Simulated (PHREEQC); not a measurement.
Part of a PHREEQC output (ion-association model, wateq4f.dat) (species under 1e-09 mol/kgw left out):

```
Initial solution 1.

-----------------------------Solution composition------------------------------

	Elements           Molality       Moles

	K                 6.600e-03   6.600e-03
	P                 4.000e-03   4.000e-03

----------------------------Description of solution----------------------------

                                       pH  =   7.283      Charge balance
                                       pe  =   4.000
                        Activity of water  =   1.000
                 Ionic strength (mol/kgw)  =   9.155e-03
                       Mass of water (kg)  =   1.000e+00
                 Total alkalinity (eq/kg)  =   2.600e-03
                       Temperature (°C)  =  50.00
                  Electrical balance (eq)  =   4.632e-12
 Percent error, 100*(Cat-|An|)/(Cat+|An|)  =   0.00
                               Iterations  =   8
                                  Total H  = 1.110178e+02
                                  Total O  = 5.552222e+01

----------------------------Distribution of species----------------------------

                                               Log       Log       Log    mole V
   Species          Molality    Activity  Molality  Activity     Gamma  cm³/mol

   OH-             1.131e-06   1.017e-06    -5.947    -5.993    -0.046     (0)
   H+              5.716e-08   5.216e-08    -7.243    -7.283    -0.040      0.00
   H2O             5.551e+01   9.998e-01     1.744    -0.000     0.000     18.23
K             6.600e-03
   K+              6.578e-03   5.919e-03    -2.182    -2.228    -0.046     (0)
   KHPO4-          2.190e-05   1.981e-05    -4.660    -4.703    -0.044     (0)
P             4.000e-03
   HPO4-2          2.577e-03   1.716e-03    -2.589    -2.765    -0.177     (0)
   H2PO4-          1.401e-03   1.267e-03    -2.854    -2.897    -0.044     (0)
   KHPO4-          2.190e-05   1.981e-05    -4.660    -4.703    -0.044     (0)
   PO4-3           5.869e-08   2.352e-08    -7.231    -7.629    -0.397     (0)
   H3PO4           1.279e-08   1.281e-08    -7.893    -7.892     0.001     (0)

------------------------------Saturation indices-------------------------------

  Phase               SI** log IAP   log K(323 K,   1 atm)

  H2(g)           -22.57    -25.82   -3.25  H2
  H2O(g)           -0.91     -0.00    0.91  H2O
  O2(g)           -30.28    -33.31   -3.03  O2

**For a gas, SI = log10(fugacity). Fugacity = pressure * phi / 1 atm.
  For ideal gases, phi = 1.
```

**Question.** What share of the P does its main species hold, and what mean charge does dissolved P carry?

**Answer.** HPO4-2 holds 64 % of the P; over all its species the charge per P is -1.64.

Precipitation was switched off in this run. Species that the database lacks are ignored. H3PO4, which wateq4f.dat lacks, is added to it with the constant of phreeqc.dat. Constants without temperature data keep their 25 °C values here. Rows of some solids may be left out of the saturation table. The pe isn't typed and stays at its default of 4, so the indices of metals, sulfur and redox gases mean little. Solids whose constants lack an enthalpy keep their 25 °C log K in the table.
